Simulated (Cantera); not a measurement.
**Thermodynamics of sublimation and decomposition of ceramics, feed SiC + C + H₂**

Feed: 1 mol SiC, 0.19 mol C, 1.6 mol H₂.

These are equilibrium values from Cantera (NASA tables, ideal gas, pure condensed phases), not measurements of a reactor. Candidate condensed phases: C, C₆H₆, C₇H₈, C₈H₁₈, Si, SiC; 87 gas species. Rates play no part.

Stable condensed phases:

```
T in K \ P in Pa
               1     5.6      32     180    1000    5600   32000  180000 1000000
   2475        A       A       A       A       B       B       B       B       B
   2375        A       A       A       B       B       B       B       B       B
   2275        A       A       A       B       B       B       B       B       B
   2175        A       A       B       B       B       B       B       B       B
   2075        A       B       B       B       B       B       B       B       B
   1975        B       B       B       B       B       B       B       B       B
   1875        B       B       B       B       B       B       B       B       B
   1775        B       B       B       B       B       B       B       B       B
   1675        B       B       B       B       B       B       B       B       B
   1575        B       B       B       B       B       B       B       B       B
   1475        B       B       B       B       B       B       B       B       B
```

A: C; B: C + SiC.
